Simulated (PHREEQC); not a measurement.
Make-up at 25 °C: 0.0099 mol/kgw KH2PO4 and 0.0285 mol/kgw Na2CO3. Closed to the air; pH follows from the charge balance.

The numbers come from PHREEQC with the ion-association model, wateq4f.dat.

### Question
Give the saturation index SI = log(IAP/K) of Natron (Na2CO3:10H2O), Nahcolite (NaHCO3), before anything precipitates. Which could form?

### Answer
Natron -3.75; Nahcolite -2.94. All of them are undersaturated. (pH 10.15.)

H3PO4, which wateq4f.dat lacks, is added to it with the constant of phreeqc.dat.
